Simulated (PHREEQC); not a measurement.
## Copper plating or etch bath: an equilibrium model

Make-up at 85 °C: 0.14 mol CuCl2, 0.24 mol HNO3 and 0.041 mol FeCl3 per kg of water. Closed to the air; pH follows from the charge balance.

Equilibrium calculation in PHREEQC: ion-association model, phreeqc.dat.

Problem. Give the saturation index SI = log(IAP/K) of Goethite (FeOOH), Hematite (Fe2O3), before anything precipitates. Which could form?

Solution. Goethite +1.41; Hematite +5.06. Supersaturated: Goethite, Hematite. (pH 0.75.)

At this temperature some constants are extrapolated from 25 °C, and those without enthalpy data are left unchanged.

A positive SI says that a solid can form, not how fast.
